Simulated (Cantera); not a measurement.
Cantera run:

```python
import numpy as np
import cantera as ct

gas_names = [...]  # 150 gases of nasa_gas.yaml made of C, H, N, O, S
cond_names = """
    C(gr) C6H6(L) C7H8(L) C8H18(L),n-octa H2O(s) H2O(L) H2SO4(L) S(cr1) S(cr2) S(L)
""".split()


# ... load() reads the species with a 1 bar reference pressure and builds the phases ...
atoms = {
    'CH3OH': {'C': 1, 'H': 4, 'O': 1},
    'NH3': {'N': 1, 'H': 3},
    'H2S': {'H': 2, 'S': 1},
}
top_T = {'C(gr)': 4500}  # K; cautious upper limits of use, not melting points


# ... equilibrate(T, P, feed) seeds the gas with the atoms and calls Mixture.equilibrate('TP', solver="vcs", rtol=1e-11, max_steps=5000) ...
results = []
feed = {'CH3OH': 1, 'NH3': 0.024, 'H2S': 0.065}  # mol
P = 31000  # Pa
for T in [1198, 1398, 1598, 1798, 1998, 2198, 2398, 2598, 2798]:
    mix = equilibrate(T, P, feed)
    results.append((T, P, feed, dict(zip(mix.species_names, mix.species_moles))))
    x = sorted(zip(gas.X, gas.species_names), reverse=True)
    print(f"T = {T:g} K  P = {P:g} Pa  gas = {mix.phase_moles(0):.4g} mol")
    print("   x: " + "  ".join(f"{s} {v:.3e}" for v, s in x if v > 0.001))
    print("   condensed (mol): " + ("  ".join(f"{mix.phase(i).name} {mix.phase_moles(i):.4g}"
          for i in range(1, mix.n_phases) if mix.phase_moles(i) > 1e-12) or "none"))
```

Output:

```
T = 1198 K  P = 31000 Pa  gas = 3.099 mol
   x: H2 6.514e-01  CO 3.194e-01  H2S 2.055e-02  N2 3.869e-03  CH4 2.109e-03  H2O 1.712e-03
   condensed (mol): C(gr) 0.0005368
T = 1398 K  P = 31000 Pa  gas = 3.111 mol
   x: H2 6.543e-01  CO 3.204e-01  H2S 1.987e-02  N2 3.850e-03
   condensed (mol): none
T = 1598 K  P = 31000 Pa  gas = 3.115 mol
   x: H2 6.553e-01  CO 3.202e-01  H2S 1.846e-02  N2 3.844e-03
   condensed (mol): none
T = 1798 K  P = 31000 Pa  gas = 3.121 mol
   x: H2 6.565e-01  CO 3.197e-01  H2S 1.541e-02  N2 3.838e-03  S2 1.499e-03  SH 1.361e-03
   condensed (mol): none
T = 1998 K  P = 31000 Pa  gas = 3.131 mol
   x: H2 6.568e-01  CO 3.188e-01  H2S 1.126e-02  N2 3.825e-03  SH 2.991e-03  S2 2.690e-03  H 2.335e-03
   condensed (mol): none
T = 2198 K  P = 31000 Pa  gas = 3.147 mol
   x: H2 6.532e-01  CO 3.171e-01  H 8.084e-03  H2S 7.497e-03  SH 4.911e-03  N2 3.806e-03  S2 3.250e-03  S 1.060e-03
   condensed (mol): none
T = 2398 K  P = 31000 Pa  gas = 3.177 mol
   x: H2 6.415e-01  CO 3.141e-01  H 2.267e-02  SH 6.509e-03  H2S 4.661e-03  N2 3.769e-03  S2 2.971e-03  S 2.744e-03
   condensed (mol): none
T = 2598 K  P = 31000 Pa  gas = 3.236 mol
   x: H2 6.158e-01  CO 3.085e-01  H 5.366e-02  SH 7.180e-03  S 5.410e-03  N2 3.701e-03  H2S 2.678e-03  S2 2.138e-03
   condensed (mol): none
T = 2798 K  P = 31000 Pa  gas = 3.34 mol
   x: H2 5.688e-01  CO 2.989e-01  H 1.101e-01  S 8.457e-03  SH 6.664e-03  N2 3.584e-03  H2S 1.392e-03  S2 1.230e-03
   condensed (mol): none
```

These are equilibrium values from Cantera (NASA tables, ideal gas, pure condensed phases), not measurements of a reactor. Gases not in the tables: S3 to S7.
